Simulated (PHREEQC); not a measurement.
PHREEQC input (ion-association model, phreeqc.dat):

```
SOLUTION 1
  temp 20
  units mol/kgw
  pH 7 charge
  P 0.04
  Na 0.0431
END
```

Output (species under 1e-08 mol/kgw left out):

```
Initial solution 1.

-----------------------------Solution composition------------------------------

	Elements           Molality       Moles

	Na                4.310e-02   4.310e-02
	P                 4.000e-02   4.000e-02

----------------------------Description of solution----------------------------

                                       pH  =   5.885      Charge balance
                                       pe  =   4.000
    Specific Conductance (µS/cm,  20°C)  = 2792
                        Density (g/cm³)  =   1.00186
                               Volume (L)  =   1.00300
                        Activity of water  =   0.999
                 Ionic strength (mol/kgw)  =   4.597e-02
                       Mass of water (kg)  =   1.000e+00
                 Total alkalinity (eq/kg)  =   3.100e-03
                       Temperature (°C)  =  20.00
                  Electrical balance (eq)  =   1.638e-16
 Percent error, 100*(Cat-|An|)/(Cat+|An|)  =   0.00
                               Iterations  =   8
                                  Total H  = 1.110893e+02
                                  Total O  = 5.566622e+01

----------------------------Distribution of species----------------------------

                                               Log       Log       Log    mole V
   Species          Molality    Activity  Molality  Activity     Gamma  cm³/mol

   H+              1.517e-06   1.302e-06    -5.819    -5.885    -0.066      0.00
   H2O             5.551e+01   9.986e-01     1.744    -0.001     0.000     18.05
Na            4.310e-02
   Na+             4.298e-02   3.571e-02    -1.367    -1.447    -0.081     -1.50
   NaHPO4-         1.191e-04   9.935e-05    -3.924    -4.003    -0.079     36.72
P             4.000e-02
   H2PO4-          3.689e-02   3.078e-02    -1.433    -1.512    -0.079     33.53
   HPO4-2          2.988e-03   1.427e-03    -2.525    -2.846    -0.321      7.51
   NaHPO4-         1.191e-04   9.935e-05    -3.924    -4.003    -0.079     36.72
   H3PO4           5.493e-06   5.552e-06    -5.260    -5.256     0.005     47.12

------------------------------Saturation indices-------------------------------

  Phase               SI** log IAP   log K(293 K,   1 atm)

  H2(g)           -19.81    -22.90   -3.09  H2
  H2O(g)           -1.63     -0.00    1.63  H2O
  O2(g)           -45.37    -48.22   -2.85  O2

**For a gas, SI = log10(fugacity). Fugacity = pressure * phi / 1 atm.
  For ideal gases, phi = 1.
```

Precipitation was switched off in this run. Complexes and solids missing from the database can't appear. Rows of some solids may be left out of the saturation table. The pe isn't typed and stays at its default of 4, so the indices of metals, sulfur and redox gases mean little.
